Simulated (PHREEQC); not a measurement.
Part of a PHREEQC output (ion-association model, wateq4f.dat) (species under 1e-09 mol/kgw left out):

```
Initial solution 1.

-----------------------------Solution composition------------------------------

	Elements           Molality       Moles

	B                 8.300e-03   8.300e-03
	C(4)              2.800e-02   2.800e-02
	K                 2.800e-02   2.800e-02
	N(-3)             5.600e-03   5.600e-03

----------------------------Description of solution----------------------------

                                       pH  =   8.187      Charge balance
                                       pe  =   4.000
                        Activity of water  =   0.999
                 Ionic strength (mol/kgw)  =   3.046e-02
                       Mass of water (kg)  =   1.000e+00
                 Total alkalinity (eq/kg)  =   3.360e-02
                       Total CO2 (mol/kg)  =   2.800e-02
                       Temperature (°C)  =  80.00
                  Electrical balance (eq)  =  -1.556e-12
 Percent error, 100*(Cat-|An|)/(Cat+|An|)  =  -0.00
                               Iterations  =   5
                                  Total H  = 1.110816e+02
                                  Total O  = 5.561484e+01

----------------------------Distribution of species----------------------------

                                               Log       Log       Log    mole V
   Species          Molality    Activity  Molality  Activity     Gamma  cm³/mol

   OH-             4.544e-05   3.757e-05    -4.343    -4.425    -0.083     (0)
   H+              7.546e-09   6.495e-09    -8.122    -8.187    -0.065      0.00
   H2O             5.551e+01   9.988e-01     1.744    -0.001     0.000     18.54
B             8.300e-03
   H3BO3           6.617e-03   6.664e-03    -2.179    -2.176     0.003     (0)
   H2BO3-          1.683e-03   1.378e-03    -2.774    -2.861    -0.087     (0)
C(4)          2.800e-02
   HCO3-           2.715e-02   2.281e-02    -1.566    -1.642    -0.076     (0)
   CO3-2           5.277e-04   2.630e-04    -3.278    -3.580    -0.302     (0)
   CO2             3.210e-04   3.233e-04    -3.493    -3.490     0.003     (0)
K             2.800e-02
   K+              2.800e-02   2.317e-02    -1.553    -1.635    -0.082     (0)
N(-3)         5.600e-03
   NH3             3.665e-03   3.665e-03    -2.436    -2.436     0.000     (0)
   NH4+            1.935e-03   1.611e-03    -2.713    -2.793    -0.080     (0)

------------------------------Saturation indices-------------------------------

  Phase               SI** log IAP   log K(353 K,   1 atm)

  CO2(g)           -1.59     -3.49   -1.90  CO2
  H2(g)           -24.37    -27.73   -3.35  H2
  H2O(g)           -0.31     -0.00    0.31  H2O
  NH3(g)           -3.27     -2.44    0.84  NH3
  O2(g)           -18.84    -21.94   -3.11  O2

**For a gas, SI = log10(fugacity). Fugacity = pressure * phi / 1 atm.
  For ideal gases, phi = 1.
```

What share of the C does its main species hold, and what mean charge does dissolved C carry?

HCO3- holds 97 % of the C; over all its species the charge per C is -1.01.

No solid was allowed to form. Species that the database lacks are ignored. At this temperature some constants are extrapolated from 25 °C, and those without enthalpy data are left unchanged. Rows of some solids may be left out of the saturation table. The pe isn't typed and stays at its default of 4, so the indices of metals, sulfur and redox gases mean little. Solids whose constants lack an enthalpy keep their 25 °C log K in the table.
